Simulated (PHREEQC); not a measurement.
A solution holds 15 mmol/kgw CuSO4 and 0.057 mmol/kgw NaF, at 66 °C. Closed to the air; pH follows from the charge balance.

Model: ion-association model, wateq4f.dat, run in PHREEQC.

Q: Give the saturation index SI = log(IAP/K) of Chalcanthite (CuSO4:5H2O), Tenorite (CuO), Cu(OH)2 (Cu(OH)2), before anything precipitates. Which could form?

A: Chalcanthite -2.17; Tenorite +0.24; Cu(OH)2 -0.78. Supersaturated: Tenorite. (pH 4.42.)

Constants without temperature data keep their 25 °C values here.

A positive SI says that a solid can form, not how fast.
